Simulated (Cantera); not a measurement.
Cantera run:

```python
import numpy as np
import cantera as ct

gas_names = [...]  # 151 gases of nasa_gas.yaml made of C, H, N, O, Si
cond_names = """
    C(gr) C6H6(L) C7H8(L) C8H18(L),n-octa H2O(s) H2O(L) Si(cr) Si(L) SiC(b) SiO2(Lqz) SiO2(hqz) SiO2(L)
    Si2N2O(s) Si3N4(a)
""".split()


# ... load() reads the species with a 1 bar reference pressure and builds the phases ...
atoms = {
    'SiO2': {'Si': 1, 'O': 2},
    'CH4': {'C': 1, 'H': 4},
    'N2': {'N': 2},
    'C': {'C': 1},
}
top_T = {'C(gr)': 4500, 'SiC(b)': 3050, 'Si2N2O(s)': 2100, 'Si3N4(a)': 2400}  # K; cautious upper limits of use, not melting points


# ... equilibrate(T, P, feed) seeds the gas with the atoms and calls Mixture.equilibrate('TP', solver="vcs", rtol=1e-11, max_steps=5000) ...
results = []
feed = {'SiO2': 1, 'CH4': 0.47, 'N2': 0.24, 'C': 0.89}  # mol
T = 1150  # K
P = 1333.22  # Pa
mix = equilibrate(T, P, feed)
results.append((T, P, feed, dict(zip(mix.species_names, mix.species_moles))))
x = sorted(zip(gas.X, gas.species_names), reverse=True)
print(f"T = {T:g} K  P = {P:g} Pa  gas = {mix.phase_moles(0):.4g} mol")
print("   x: " + "  ".join(f"{s} {v:.3e}" for v, s in x if v > 1e-05))
print("   condensed (mol): " + ("  ".join(f"{mix.phase(i).name} {mix.phase_moles(i):.4g}"
      for i in range(1, mix.n_phases) if mix.phase_moles(i) > 1e-12) or "none"))
```

It prints:

```
T = 1150 K  P = 1333.22 Pa  gas = 1.23 mol
   x: H2 7.640e-01  N2 1.748e-01  CO 6.092e-02  CH4 1.821e-04  H2O 2.910e-05  HCN 1.528e-05
   condensed (mol): C(gr) 1.285  SiO2(hqz) 0.95  Si2N2O(s) 0.02499
```

Cantera equilibrium calculation (NASA polynomials, part measured and part estimated; ideal gas, pure solids and liquids). N2 is the only nitrogen source here; it is nearly inert below about 1500 K, so the nitride shown seldom forms there in practice. Mutual solubility and eutectic melting of coexisting phases are not modelled. The tables hold silica as quartz up to 1696 K and as liquid above; real silica turns to tridymite and cristobalite and melts near 1996 K.
